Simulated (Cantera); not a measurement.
Reactions in the system Hg-N-O

Cantera with NASA thermochemical tables; ideal gases at 1 bar, condensed phases pure. Values are per mole of reaction as written; species without (g) are pure solids or liquids, kept so even where they would boil at 1 bar.

Hg(g) + N₂O(g) ⇌ HgO + 2 N(g)

```csv
T (K),ΔH° (kJ),ΔS° (J/K),ΔG° (kJ),log10 K
500,716.9,-4.5,719.1,-75.13
600,719.6,0.4,719.3,-62.62
700,722.2,4.4,719.1,-53.66
800,724.8,7.9,718.5,-46.91
900,727.4,10.9,717.5,-41.64
1000,729.9,13.6,716.3,-37.42
```
